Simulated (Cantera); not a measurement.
Input (Python, Cantera):

```python
import numpy as np
import cantera as ct

gas = ct.Solution("gri30.yaml")
gas.TP = 300, 100000
flame = ct.CounterflowDiffusionFlame(gas, width=0.02)
flame.fuel_inlet.X, flame.fuel_inlet.T = {'C2H4': 1, 'N2': 0.24}, 323
flame.oxidizer_inlet.X, flame.oxidizer_inlet.T = {'O2': 0.18, 'N2': 0.82}, 475
flame.set_refine_criteria(ratio=3, slope=0.12, curve=0.24, prune=0.03)
show = ['OH', 'H', 'NO', 'CO', 'C2H2']

rows = []
print(f"{'mdot':>8s}{'a_max':>10s}{'a_mean':>10s}{'Tmax/K':>9s}" + "".join(f"{s:>11s}" for s in show) + "   (peak mole fractions)")
for i, mdot in enumerate([0.25, 0.33, 0.42, 0.55, 0.72, 0.93, 1.2, 1.6, 2]):  # kg/m2/s on the oxidiser side
    flame.oxidizer_inlet.mdot, flame.fuel_inlet.mdot = mdot, 1.1 * mdot
    flame.solve(loglevel=0, auto=(i == 0))
    if flame.T.max() < max(323, 475) + 100:
        print(f"{mdot:8.3g}  no burning solution found from the previous one")
        break
    dT = np.abs(np.gradient(flame.T, flame.grid))
    rows.append([flame.strain_rate("max"), flame.strain_rate("mean"), flame.T.max(),
                 *(flame.X[gas.species_index(s)].max() for s in show), max(dT[0], dT[-1]) / dT.max()])
    print(f"{mdot:8.3g}{rows[-1][0]:10.1f}{rows[-1][1]:10.1f}{rows[-1][2]:9.1f}" + "".join(f"{x:11.3e}" for x in rows[-1][3:-1]))
```

Result:

```
    mdot     a_max    a_mean   Tmax/K         OH          H         NO         CO       C2H2   (peak mole fractions)
    0.25     186.8      30.3   2045.4  5.778e-03  3.959e-03  2.817e-04  6.921e-02  6.650e-02
    0.33     240.0      40.1   2030.5  5.753e-03  4.177e-03  2.700e-04  6.885e-02  6.571e-02
    0.42     298.8      51.0   2018.0  5.728e-03  4.373e-03  2.590e-04  6.867e-02  6.501e-02
    0.55     382.3      66.8   2005.0  5.701e-03  4.597e-03  2.456e-04  6.858e-02  6.427e-02
    0.72     489.2      87.4   1991.3  5.650e-03  4.816e-03  2.302e-04  6.861e-02  6.342e-02
    0.93     618.2     112.9   1976.1  5.564e-03  5.004e-03  2.128e-04  6.868e-02  6.251e-02
     1.2     779.7     145.7   1960.1  5.449e-03  5.180e-03  1.937e-04  6.904e-02  6.132e-02
     1.6    1011.6     194.2   1939.0  5.261e-03  5.339e-03  1.692e-04  6.970e-02  5.948e-02
       2    1237.6     242.8   1921.0  5.084e-03  5.432e-03  1.490e-04  7.055e-02  5.775e-02
```

Computed with Cantera and GRI-Mech 3.0 (53 species, 325 reactions). GRI-Mech 3.0 was tuned for natural gas; its chemistry of ethylene as a main component is partial and can be far from experiment. GRI-Mech 3.0 has no aromatics or soot, which form on the fuel side of real flames. The maximum strain rate includes the flame's own expansion and is several times the mean.
